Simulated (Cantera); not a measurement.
Cantera run:

```python
import numpy as np
import cantera as ct

gas_names = """
    Electron C C+ C- CCL CCLF3 CCL2 CCL2F2 CCL3 CCL3F CCL4 CF CF+ CF2 CF2+ CF3 CF3+ CF4 CH CH+ CHCL
    CHCLF2 CHCL2F CHCL3 CHF3 CH2 CH2CLF CH2CL2 CH2F2 CH3 CH3CL CH3F CH4 C2 C2+ C2- C2CL2 C2CL4 C2CL6
    C2F2 C2F4 C2H C2HCL C2HF C2H2,acetylene C2H2,vinylidene C2H3,vinyl C2H4 C2H5 C2H6 C3 C3H3,propargyl
    C3H4,allene C3H4,propyne C3H4,cyclo- C3H5,allyl C3H6,propylene C3H6,cyclo- C3H7,n-propyl
    C3H7,i-propyl C3H8 C4 C4H2 C4H4,1,3-cyclo- C4H6,butadiene C4H6,2-butyne C4H6,cyclo- C4H8,1-butene
    C4H8,cis2-buten C4H8,tr2-butene C4H8,isobutene C4H8,cyclo- C4H9,n-butyl C4H9,i-butyl C4H9,s-butyl
    C4H9,t-butyl C4H10,isobutane C4H10,n-butane C5 C5H6,1,3cyclo- C5H8,cyclo- C5H10,1-pentene
    C5H10,cyclo- C5H11,pentyl C5H11,t-pentyl C5H12,n-pentane C5H12,i-pentane CH3C(CH3)2CH3 C6H2
    C6H5,phenyl C6H6 C6H10,cyclo- C6H12,1-hexene C6H12,cyclo- C6H13,n-hexyl C7H7,benzyl C7H8
    C7H14,1-heptene C7H15,n-heptyl C7H16,n-heptane C8H8,styrene C8H10,ethylbenz C8H16,1-octene
    C8H17,n-octyl C8H18,isooctane C8H18,n-octane C9H19,n-nonyl C10H8,naphthale C10H21,n-decyl
    C12H9,o-bipheny C12H10,bipheny CL CL+ CL- CLF CLF3 CL2 F F+ F- F2 H H+ H- HCL HF H2 H2+ H2- H2F2
    H3F3 H4F4 H5F5 H6F6 H7F7
""".split()
cond_names = """
    C(gr) C6H6(L) C7H8(L) C8H18(L),n-octa
""".split()


def load(file, names, dense=False):
    # The tables refer to 1 bar. Condensed volumes are neglected.
    table = {s.name: s for s in ct.Species.list_from_file(file)}
    out = []
    for n in names:
        d = dict(table[n].input_data)
        d["thermo"] = dict(d["thermo"], **{"reference-pressure": 1e5})
        if dense:
            d["equation-of-state"] = {"model": "constant-volume", "density": "1e6 g/cm^3"}
        out.append(ct.Species.from_dict(d))
    return out


gas = ct.Solution(thermo="ideal-gas", species=load("nasa_gas.yaml", gas_names))
cond = {s.name: ct.Solution(thermo="fixed-stoichiometry", species=[s], name=s.name)
        for s in load("nasa_condensed.yaml", cond_names, dense=True)}
atoms = {
    'C2F6': {'C': 2, 'F': 6},
    'HCl': {'H': 1, 'CL': 1},
}
top_T = {'C(gr)': 4500}  # K; cautious upper limits of use, not melting points


def equilibrate(T, P, feed):
    n = {}
    for name, mol in feed.items():
        for a, k in atoms[name].items():
            n[a] = n.get(a, 0.0) + k * mol
    gas.TPX = T, P, n
    mass = sum(n.values()) * gas.mean_molecular_weight
    gas.equilibrate("TP")
    valid = [c for c in cond.values() if c.min_temp <= T <= top_T.get(c.name, c.max_temp)]
    mix = ct.Mixture([(gas, mass / gas.mean_molecular_weight)] + [(c, 0.0) for c in valid])
    mix.T, mix.P = T, P
    mix.equilibrate("TP", solver="vcs", rtol=1e-11, max_steps=5000)
    return mix


results = []
feed = {'C2F6': 1, 'HCl': 1.6}  # mol
P = 610  # Pa
for T in [2000, 2500, 3000, 3500, 4000, 4500, 5000]:
    mix = equilibrate(T, P, feed)
    results.append((T, P, feed, dict(zip(mix.species_names, mix.species_moles))))

top = {s: max(r[3][s] / sum(r[3][g] for g in gas_names) for r in results) for s in gas_names}
cols = sorted((s for s in top if top[s] > 1e-05), key=lambda s: -top[s])[:9]
seen = [c for c in cond_names if any(r[3].get(c, 0) > 1e-12 for r in results)]
print("log10 of partial pressures in bar; condensed amounts in mol")
print(f"{'T/K':>10s}" + "".join(f"{s[:9]:>10s}" for s in cols + seen))
for T, P, feed, n in results:
    ng = sum(n[g] for g in gas_names)
    print(f"{T:10.4g}" + "".join(f"{np.log10(max(n[s] / ng * P / 1e5, 1e-99)):10.3f}" for s in cols)
          + "".join(f"{n.get(c, 0):10.4g}" for c in seen))
```

Output:

```
log10 of partial pressures in bar; condensed amounts in mol
       T/K         F        HF        CL       CF4         C         H       CF2        CF        C3     C(gr)
      2000    -3.676    -2.671    -2.675    -2.916   -10.517    -7.959    -3.411    -6.009   -10.557     0.788
      2500    -2.610    -2.844    -2.844    -5.278    -6.779    -6.114    -3.163    -4.096    -6.304     1.131
      3000    -2.535    -2.946    -2.923    -9.402    -4.295    -4.223    -4.288    -3.472    -3.506   0.03183
      3500    -2.493    -3.392    -2.999   -13.173    -3.302    -3.226    -5.902    -3.824    -3.858         0
      4000    -2.488    -4.352    -3.052   -16.539    -2.994    -3.075    -7.605    -4.554    -5.438         0
      4500    -2.486    -5.209    -3.059   -19.380    -2.967    -3.062    -9.150    -5.342    -7.307         0
      5000    -2.486    -5.907    -3.060   -21.675    -2.965    -3.060   -10.409    -5.994    -8.859         0
```

Cantera equilibrium calculation (NASA polynomials, part measured and part estimated; ideal gas, pure solids and liquids). The feed counts by its element totals alone. The tables' values for CCl are old estimates; treat these amounts as uncertain. Gases not in the tables: C2F6 and larger saturated fluorocarbons.
